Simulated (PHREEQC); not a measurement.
PHREEQC input (ion-association model, wateq4f.dat):

```
SOLUTION 1
  temp 80
  units mmol/kgw
  pH 7 charge
  B 9.7
END
```

Output (species under 1e-10 mol/kgw left out):

```
Initial solution 1.

-----------------------------Solution composition------------------------------

	Elements           Molality       Moles

	B                 9.700e-03   9.700e-03

----------------------------Description of solution----------------------------

                                       pH  =   5.439      Charge balance
                                       pe  =   4.000
                        Activity of water  =   1.000
                 Ionic strength (mol/kgw)  =   3.651e-06
                       Mass of water (kg)  =   1.000e+00
                 Total alkalinity (eq/kg)  =   8.867e-21
                       Temperature (°C)  =  80.00
                  Electrical balance (eq)  =  -8.867e-21
 Percent error, 100*(Cat-|An|)/(Cat+|An|)  =  -0.00
                               Iterations  =   7
                                  Total H  = 1.110415e+02
                                  Total O  = 5.553532e+01

----------------------------Distribution of species----------------------------

                                               Log       Log       Log    mole V
   Species          Molality    Activity  Molality  Activity     Gamma  cm³/mol

   H+              3.651e-06   3.642e-06    -5.438    -5.439    -0.001      0.00
   OH-             6.724e-08   6.707e-08    -7.172    -7.173    -0.001     (0)
   H2O             5.551e+01   9.998e-01     1.744    -0.000     0.000     18.54
B             9.700e-03
   H3BO3           9.696e-03   9.696e-03    -2.013    -2.013     0.000     (0)
   H2BO3-          3.584e-06   3.575e-06    -5.446    -5.447    -0.001     (0)

------------------------------Saturation indices-------------------------------

  Phase               SI** log IAP   log K(353 K,   1 atm)

  H2(g)           -18.88    -22.23   -3.35  H2
  H2O(g)           -0.31     -0.00    0.31  H2O
  O2(g)           -29.83    -32.94   -3.11  O2

**For a gas, SI = log10(fugacity). Fugacity = pressure * phi / 1 atm.
  For ideal gases, phi = 1.
```

No solid was allowed to form. Constants without temperature data keep their 25 °C values here. Rows of some solids may be left out of the saturation table. The pe isn't typed and stays at its default of 4, so the indices of metals, sulfur and redox gases mean little. Solids whose constants lack an enthalpy keep their 25 °C log K in the table.
